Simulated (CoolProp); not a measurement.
A single-stage vapour-compression cycle with the fluid: evaporating at 299.15 K (dew point), condensing at 319.15 K (bubble point), superheat 8 K, subcooling 8 K, compressor efficiency 0.75, no pressure losses. The same conditions are run with several fluids, on thermodynamics alone (safety and materials aside).

Computed with CoolProp (reference Helmholtz-energy equation of state of each fluid (1-butene: Lemmon 2005; n-hexane: Thol 2019; R152A: Outcalt 1996; dimethyl ether: Wu 2011; R115: Lemmon 2016; n-perfluorobutane: Gao 2022)).

| fluid | cooling COP | pressure ratio | discharge temperature (K) | refrigerating effect (kJ/kg) | volumetric capacity (kJ/m³) |
|---|---|---|---|---|---|
| 1-butene | 10.9 | 1.75 | 330.7 | 344 | ? |
| n-hexane | 11.1 | 2.22 | ? | 351 | 253 |
| R152A | 10.6 | 1.73 | 336.7 | 266 | 4840 |
| dimethyl ether | 10.7 | 1.71 | 336.1 | 383 | 4700 |
| R115 | 10.2 | 1.63 | ? | 86.8 | 5980 |
| n-perfluorobutane | ? | 1.81 | 319.2 | 81.0 | 2290 |

What belongs in the gaps?


- 1-butene, volumetric capacity (kJ/m³): 2520
- n-hexane, discharge temperature (K): 326.1
- R115, discharge temperature (K): 326.5
- n-perfluorobutane, cooling COP: 10.8

The compression ends wet for: n-perfluorobutane.
